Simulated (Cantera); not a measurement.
An adiabatic, constant-volume homogeneous reactor starts with C₂H₄ : O₂ : N₂ : H₂ = 1 : 2 : 15.4 : 0.046 (molar parts), equivalence ratio 1.5, at 1775 K and 180000 Pa.

Cantera simulation using GRI-Mech 3.0 (53 species, 325 reactions); the numbers are that mechanism's predictions, not measurements. GRI-Mech 3.0 was tuned for natural gas; its chemistry of ethylene as a main component is partial and can be far from experiment.

x: mole fraction; the columns are a selection and need not sum to one.

| t (s) | T (K) | P (bar) | x C₂H₄ | x O₂ | x HCN | x CO | x HO₂ |
|---|---|---|---|---|---|---|---|
| 3.00e-6 | 1774 | 1.80 | 0.0540 | 0.108 | <1e-12 | 1.81e-5 | ? |
| 9.98e-6 | 2278 | 2.45 | 0.00317 | 0.0480 | 1.52e-5 | 0.0553 | ? |
| 3.32e-5 | 2805 | 3.06 | <1e-12 | 0.00290 | 3.80e-9 | 0.0787 | ? |
| 0.000111 | 2894 | 3.14 | <1e-12 | 0.00181 | 1.59e-8 | 0.0784 | ? |
| 0.000368 | 2906 | 3.15 | <1e-12 | 0.00146 | 3.25e-8 | 0.0786 | 9.06e-7 |
| 0.00122 | 2902 | 3.15 | <1e-12 | 0.00139 | 3.82e-8 | 0.0788 | 8.69e-7 |
| 0.00408 | 2902 | 3.15 | <1e-12 | 0.00139 | 3.83e-8 | 0.0788 | 8.69e-7 |
| 0.0136 | 2902 | 3.15 | <1e-12 | 0.00139 | 3.83e-8 | 0.0788 | 8.69e-7 |
| 0.0451 | 2902 | 3.15 | <1e-12 | 0.00139 | 3.83e-8 | 0.0788 | 8.69e-7 |
| 0.150 | 2902 | 3.15 | <1e-12 | 0.00139 | 3.83e-8 | 0.0788 | 8.69e-7 |
| 0.500 | 2902 | 3.15 | <1e-12 | 0.00139 | 3.83e-8 | 0.0788 | 8.69e-7 |

Problem. What belongs in the gaps?

Solution. 
- 3.00e-6, x HO₂: 1.20e-5
- 9.98e-6, x HO₂: 0.000119
- 3.32e-5, x HO₂: 1.39e-6
- 0.000111, x HO₂: 1.07e-6
